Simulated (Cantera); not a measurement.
Feed: 1 mol SiF4, 0.0097 mol C2H2, 8.7 mol H2.

Equilibrium computed with Cantera from the NASA thermochemical tables; the gas is ideal and each condensed phase is pure. Candidate condensed phases: C, C6H6, C7H8, C8H18, Si, SiC; 113 gas species. The tables' values for SiF2, SiF3 are old estimates. Equilibrium is a limit: real reactors are often held back by kinetics, nucleation or transport.

Stable condensed phases, one row left out:

```
T in °C \ P in Pa
            100    320   1000   3200  10000  32000 100000
    900       A      A      B      B      B      C      C
    875       A      A      B      B      B      C      C
    850       A      A      B      B      C      C      C
    825       A      A      B      B      C      C      C
    800       A      B      B      B      C      C      C
    775       A      B      B      B      C      C      C
    725       B      B      B      C      C      C      C
    700       B      B      B      C      C      C      C
    675       B      B      B      C      C      C      C
    650       B      B      B      C      C      C      C
```

A: C + SiC; B: C; C: gas only.

**Question.** Give the row for 750 °C.

**Answer.** 100: C + SiC; 320: C; 1000: C; 3200: C; 10000: gas only; 32000: gas only; 100000: gas only.
